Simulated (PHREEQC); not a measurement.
Predominance of Ca at 40 °C: total Ca 2e-07 mol/kgw, in an inert sodium salt; pH is set by adding NaOH or an inert acid, and the ionic strength runs from 0.010 to 0.95 mol/kgw over the map. No CO2 enters from the air. The second axis is log10 of total P in mol/kgw; Ca is present as Ca, under 0.21 atm of O2. The run lets Portlandite, Hydroxyapatite precipitate or redissolve, and no other solid.  Each point names the form that holds most of the Ca.

All values are PHREEQC results (ion-association model, wateq4f.dat), not measurements.

```
log total P | pH from 4 to 13 in steps of 0.56
  -1.2 | 1  1  1  1  1  3  3  3  2  2  2  2  2  2  2  2  2
 -1.62 | 1  1  1  1  1  3  3  3  2  2  2  2  2  2  2  2  2
 -2.03 | 1  1  1  1  1  1  3  3  2  2  2  2  2  2  2  2  2
 -2.45 | 1  1  1  1  1  1  1  1  1  2  2  2  2  2  2  2  2
 -2.87 | 1  1  1  1  1  1  1  1  1  2  2  2  2  2  2  2  2
 -3.28 | 1  1  1  1  1  1  1  1  1  1  2  2  2  2  2  2  2
  -3.7 | 1  1  1  1  1  1  1  1  1  1  1  2  2  2  2  2  2
 -4.12 | 1  1  1  1  1  1  1  1  1  1  1  2  2  2  2  2  2
 -4.53 | 1  1  1  1  1  1  1  1  1  1  1  1  2  2  2  2  2
 -4.95 | 1  1  1  1  1  1  1  1  1  1  1  1  1  2  2  2  1
 -5.37 | 1  1  1  1  1  1  1  1  1  1  1  1  1  1  1  1  1
 -5.78 | 1  1  1  1  1  1  1  1  1  1  1  1  1  1  1  1  1
  -6.2 | 1  1  1  1  1  1  1  1  1  1  1  1  1  1  1  1  1
```

Key: 1 = Ca+2, 2 = CaPO4-, 3 = CaHPO4 (aq).

Phases and species missing from the database can't appear, and slow reactions may keep a real system off this map. H3PO4, which wateq4f.dat lacks, is added to it with the constant of phreeqc.dat. At this temperature some constants are extrapolated from 25 °C, and those without enthalpy data are left unchanged.
